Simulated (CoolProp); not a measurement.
The fluid at 472.7 K and 2.17 MPa is throttled through a valve to 0.336 MPa with no heat exchange. The same conditions are run with several fluids, on thermodynamics alone (safety and materials aside).

Model: reference Helmholtz-energy equation of state of each fluid (cis-2-butene: Lemmon 2005; R407C: Lemmon 2003; sulfur hexafluoride: Guder 2009; CF4 (R14): Platzer 1990; 1-butene: Lemmon 2005), in CoolProp. The equations of Platzer and Polt are older, rougher fits. Blends and air are pseudo-pure fits.

Question: Rank cis-2-butene, R407C, sulfur hexafluoride, CF4 (R14), 1-butene by temperature change (K), highest first.

Answer: CF4 (R14) (-3.4), sulfur hexafluoride (-5.3), R407C (-9.0), 1-butene (-12.9), cis-2-butene (-14.7)

```csv
fluid,final density (kg/m³)
cis-2-butene,5.07
R407C,7.59
sulfur hexafluoride,12.7
CF4 (R14),7.58
1-butene,5.04
```
